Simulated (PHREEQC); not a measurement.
PHREEQC input (ion-association model, phreeqc.dat):

```
SOLUTION 1
  temp 25
  units mol/kgw
  pH 7 charge
  S(-2) 0.00058
  C(4) 0.11
  Na 0.11
END
```

Output (species under 1e-10 mol/kgw left out):

```
Initial solution 1.

-----------------------------Solution composition------------------------------

	Elements           Molality       Moles

	C(4)              1.100e-01   1.100e-01
	Na                1.100e-01   1.100e-01
	S(-2)             5.800e-04   5.800e-04

----------------------------Description of solution----------------------------

                                       pH  =   7.937      Charge balance
                                       pe  =   4.000
    Specific Conductance (µS/cm,  25°C)  = 8287
                        Density (g/cm³)  =   1.00367
                               Volume (L)  =   1.00553
                        Activity of water  =   0.996
                 Ionic strength (mol/kgw)  =   1.066e-01
                       Mass of water (kg)  =   1.000e+00
                 Total alkalinity (eq/kg)  =   1.100e-01
                       Total CO2 (mol/kg)  =   1.100e-01
                       Temperature (°C)  =  25.00
                  Electrical balance (eq)  =  -1.528e-14
 Percent error, 100*(Cat-|An|)/(Cat+|An|)  =  -0.00
                               Iterations  =   6
                                  Total H  = 1.111195e+02
                                  Total O  = 5.583417e+01

----------------------------Distribution of species----------------------------

                                               Log       Log       Log    mole V
   Species          Molality    Activity  Molality  Activity     Gamma  cm³/mol

   OH-             1.153e-06   8.726e-07    -5.938    -6.059    -0.121     -3.71
   H+              1.405e-08   1.156e-08    -7.852    -7.937    -0.085      0.00
   H2O             5.551e+01   9.963e-01     1.744    -0.002     0.000     18.07
C(4)          1.100e-01
   HCO3-           1.028e-01   8.063e-02    -0.988    -1.094    -0.105     25.20
   NaHCO3          3.654e-03   3.745e-03    -2.437    -2.427     0.011      1.80
   CO2             2.052e-03   2.103e-03    -2.688    -2.677     0.011     34.43
   CO3-2           8.640e-04   3.272e-04    -3.063    -3.485    -0.422     -4.11
   NaCO3-          6.471e-04   5.032e-04    -3.189    -3.298    -0.109     -0.26
   (CO2)2          7.920e-08   8.116e-08    -7.101    -7.091     0.011     68.87
Na            1.100e-01
   Na+             1.057e-01   8.260e-02    -0.976    -1.083    -0.107     -1.08
   NaHCO3          3.654e-03   3.745e-03    -2.437    -2.427     0.011      1.80
   NaCO3-          6.471e-04   5.032e-04    -3.189    -3.298    -0.109     -0.26
S(-2)         5.800e-04
   HS-             5.397e-04   4.084e-04    -3.268    -3.389    -0.121     20.88
   H2S             4.027e-05   4.127e-05    -4.395    -4.384     0.011     37.16
   S-2             1.158e-08   4.268e-09    -7.936    -8.370    -0.434     (0)

------------------------------Saturation indices-------------------------------

  Phase               SI** log IAP   log K(298 K,   1 atm)

  CO2(g)           -1.21     -2.68   -1.47  CO2
  H2(g)           -23.92    -27.02   -3.10  H2
  H2O(g)           -1.50     -0.00    1.50  H2O
  H2S(g)           -3.33    -11.33   -7.99  H2S
  O2(g)           -35.44    -38.33   -2.89  O2
  Sulfur           14.61     19.49    4.88  S

**For a gas, SI = log10(fugacity). Fugacity = pressure * phi / 1 atm.
  For ideal gases, phi = 1.
```

This is a speciation only: nothing precipitates in the calculation. Rows of some solids may be left out of the saturation table. The pe isn't typed and stays at its default of 4, so the indices of metals, sulfur and redox gases mean little.
